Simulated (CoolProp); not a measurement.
A single-stage vapour-compression cycle with the fluid: evaporating at 320.15 K (dew point), condensing at 364.15 K (bubble point), superheat 0 K, subcooling 8 K, compressor efficiency 0.85, no pressure losses. The same conditions are run with several fluids, on thermodynamics alone (safety and materials aside).

Model: reference Helmholtz-energy equation of state of each fluid (trans-2-butene: Lemmon 2005; carbonyl sulfide: Lemmon 2006; vinyl chloride: Thol 2022; diethyl ether: Thol 2014; cyclopropane: Polt 1992; acetone: Lemmon 2006), in CoolProp. The equations of Platzer and Polt are older, rougher fits.

```
fluid             cooling COP  pressure ratio  discharge temperature (K)  refrigerating effect (kJ/kg)  volumetric capacity (kJ/m³)
----------------  -----------  --------------  -------------------------  ----------------------------  ---------------------------
trans-2-butene           5.19            2.82                      364.2                           264                         2790
carbonyl sulfide         4.49            2.33                      393.9                           159                        10000
vinyl chloride           5.32            2.68                      383.4                           241                         4650
diethyl ether            5.31            3.42                      364.1                           257                         1180
cyclopropane             4.93            2.47                      376.2                           272                         6650
acetone                  5.69            3.99                      379.0                           430                          721
```

The compression ends wet for: trans-2-butene; diethyl ether.
